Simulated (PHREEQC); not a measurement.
Consider water at 25 °C with 0.012 mol KHCO3, 0.00022 mol Na2HPO4 and 0.00022 mol NaCl per kg of water. Closed to the air; pH follows from the charge balance.

Equilibrium calculation in PHREEQC: ion-association model, phreeqc.dat.

Precipitation was switched off in this run.

Order these P species by the share of P that they hold, largest first: H2PO4-, HPO4-2, KHPO4-.

HPO4-2 (93 %), H2PO4- (5.9 %), KHPO4- (1.4 %)

The pH is 8.26 and the ionic strength 0.0130 mol/kgw.
